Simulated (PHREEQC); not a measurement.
0.014 mol of Quartz (SiO2) reacts with 1 kg of water at 40 °C by the database's rate law, with 1.9 m² per mol, salt factor 1. O2 is buffered at 0.21 atm. CO2 is held at log p = -3.4 (atm). Nothing may precipitate in this run.

Base run: PHREEQC, ion-association model, phreeqc.dat. Each further column changes one thing. The table gives dissolved Si (mol/kgw).

```json
[
 {"time (s)": "1.25e7", "base": "3.84e-8", "surface area ten times larger": "3.84e-7", "temperature from 40 to 55 °C": "1.87e-7"},
 {"time (s)": "3.75e7", "base": "1.15e-7", "surface area ten times larger": "1.15e-6", "temperature from 40 to 55 °C": "5.59e-7"},
 {"time (s)": "6.25e7", "base": "1.92e-7", "surface area ten times larger": "1.91e-6", "temperature from 40 to 55 °C": "9.31e-7"},
 {"time (s)": "8.75e7", "base": "2.69e-7", "surface area ten times larger": "2.67e-6", "temperature from 40 to 55 °C": "1.30e-6"},
 {"time (s)": "1.25e8", "base": "3.84e-7", "surface area ten times larger": "3.80e-6", "temperature from 40 to 55 °C": "1.86e-6"},
 {"time (s)": "1.50e8", "base": "4.61e-7", "surface area ten times larger": "4.55e-6", "temperature from 40 to 55 °C": "2.23e-6"},
 {"time (s)": "1.75e8", "base": "5.37e-7", "surface area ten times larger": "5.29e-6", "temperature from 40 to 55 °C": "2.60e-6"},
 {"time (s)": "2.00e8", "base": "6.14e-7", "surface area ten times larger": "6.04e-6", "temperature from 40 to 55 °C": "2.97e-6"}
]
```

Constants without temperature data keep their 25 °C values here.
